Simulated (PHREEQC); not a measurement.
PHREEQC input (ion-association model, phreeqc.dat):

```
SOLUTION 1
  temp 74
  units mol/kgw
  pH 7 charge
  F 0.44793
  K 0.00033
  Si 0.073
  N(-3) 0.146
END
```

Output (species under 1e-10 mol/kgw left out):

```
Initial solution 1.

-----------------------------Solution composition------------------------------

	Elements           Molality       Moles

	F                 4.479e-01   4.479e-01
	K                 3.300e-04   3.300e-04
	N(-3)             1.460e-01   1.460e-01
	Si                7.300e-02   7.300e-02

----------------------------Description of solution----------------------------

                                       pH  =   2.900      Charge balance
                                       pe  =   4.000
    Specific Conductance (µS/cm,  74°C)  = 20698
                        Density (g/cm³)  =   0.98250
                               Volume (L)  =   1.03133
                        Activity of water  =   0.996
                 Ionic strength (mol/kgw)  =   2.200e-01
                       Mass of water (kg)  =   1.000e+00
                 Total alkalinity (eq/kg)  =  -3.016e-01
                       Temperature (°C)  =  74.00
                  Electrical balance (eq)  =   2.595e-10
 Percent error, 100*(Cat-|An|)/(Cat+|An|)  =   0.00
                               Iterations  =   9
                                  Total H  = 1.116136e+02
                                  Total O  = 5.551001e+01

----------------------------Distribution of species----------------------------

                                               Log       Log       Log    mole V
   Species          Molality    Activity  Molality  Activity     Gamma  cm³/mol

   H+              1.618e-03   1.259e-03    -2.791    -2.900    -0.109      0.00
   OH-             2.292e-10   1.549e-10    -9.640    -9.810    -0.170     -3.49
   H2O             5.551e+01   9.960e-01     1.744    -0.002     0.000     18.47
F             4.479e-01
   SiF6-2          7.205e-02   1.851e-02    -1.142    -1.733    -0.590     44.93
   HF              1.160e-02   1.220e-02    -1.936    -1.914     0.022     13.81
   F-              3.664e-03   2.477e-03    -2.436    -2.606    -0.170     -1.71
   HF2-            1.825e-04   1.314e-04    -3.739    -3.882    -0.143     23.07
K             3.300e-04
   K+              3.300e-04   2.248e-04    -3.481    -3.648    -0.167     10.34
N(-3)         1.460e-01
   NH4+            1.460e-01   9.441e-02    -0.836    -1.025    -0.189     18.46
   NH3             7.785e-07   8.190e-07    -6.109    -6.087     0.022     24.53
Si            7.300e-02
   SiF6-2          7.205e-02   1.851e-02    -1.142    -1.733    -0.590     44.93
   H4SiO4          9.495e-04   9.988e-04    -3.023    -3.001     0.022     49.56
   H3SiO4-         6.044e-10   4.164e-10    -9.219    -9.380    -0.162     28.23

------------------------------Saturation indices-------------------------------

  Phase               SI** log IAP   log K(347 K,   1 atm)

  Chalcedony        0.07     -3.00   -3.06  SiO2
  H2(g)           -14.00    -17.13   -3.13  H2
  H2O(g)           -0.44     -0.00    0.44  H2O
  NH3(g)           -7.03     -6.09    0.94  NH3
  O2(g)           -41.44    -44.54   -3.10  O2
  Quartz            0.36     -3.00   -3.36  SiO2
  SiO2(a)          -0.63     -3.00   -2.37  SiO2

**For a gas, SI = log10(fugacity). Fugacity = pressure * phi / 1 atm.
  For ideal gases, phi = 1.
```

No solid was allowed to form. Saturation is exceeded, for instance for Quartz (slow to form), Chalcedony (slow to form); the values hold only as long as no solid forms. Species that the database lacks are ignored. Constants without temperature data keep their 25 °C values here. SiF6-2 is the database's only silicon fluoride. Rows of some solids may be left out of the saturation table. The pe isn't typed and stays at its default of 4, so the indices of metals, sulfur and redox gases mean little. The printed conductance leaves out ions that have no diffusion coefficient in the database. Solids whose constants lack an enthalpy keep their 25 °C log K in the table.
